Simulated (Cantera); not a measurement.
Source: NASA polynomial tables (part measured, part estimated), evaluated in Cantera. Values are per mole of reaction as written; species without (g) are pure solids or liquids, kept so even where they would boil at 1 bar.

Task: Between 300 and 2473 K, where is each reaction favourable under standard conditions?
- 2 K₂S ⇌ S₂(g) + 4 K(g)

Result: 
- 2 K₂S ⇌ S₂(g) + 4 K(g): ΔG° is 1046 kJ at 300 K and -105 kJ at 2473 K; it changes sign between 2173 and 2248 K. ΔH° is 1023 kJ and ΔS° 456 J/K at 2473 K.
